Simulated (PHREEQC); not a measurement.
Predominance of Mn at 25 °C: total Mn 0.004 mol/kgw, Cl 0.00021, in an inert sodium salt; pH is set by adding NaOH or an inert acid, and the ionic strength runs from 0.12 to 0.65 mol/kgw over the map. No CO2 enters from the air. The second axis is log10 of total C(4) in mol/kgw; Mn is present as Mn(2), closed to oxygen. Only these solids could form: Rhodochrosite, Pyrochroite.  Each point names the form that holds most of the Mn.

Computed with PHREEQC (ion-association model, wateq4f.dat).

```
log total C(4) | pH from 1 to 13 in steps of 1
    -1 | A  A  A  A  C  C  C  C  C  C  C  C  B
 -1.42 | A  A  A  A  A  C  C  C  C  C  C  B  B
 -1.83 | A  A  A  A  A  C  C  C  C  C  C  B  B
 -2.25 | A  A  A  A  A  C  C  C  C  C  C  B  B
 -2.67 | A  A  A  A  A  A  C  C  C  C  B  B  B
 -3.08 | A  A  A  A  A  A  A  A  A  B  B  B  B
  -3.5 | A  A  A  A  A  A  A  A  A  B  B  B  B
 -3.92 | A  A  A  A  A  A  A  A  A  B  B  B  B
 -4.33 | A  A  A  A  A  A  A  A  A  B  B  B  B
 -4.75 | A  A  A  A  A  A  A  A  A  B  B  B  B
 -5.17 | A  A  A  A  A  A  A  A  A  B  B  B  B
 -5.58 | A  A  A  A  A  A  A  A  A  B  B  B  B
    -6 | A  A  A  A  A  A  A  A  A  B  B  B  B
```

Key: A = Mn+2, B = Pyrochroite (solid), C = Rhodochrosite (solid).

Phases and species missing from the database can't appear, and slow reactions may keep a real system off this map.
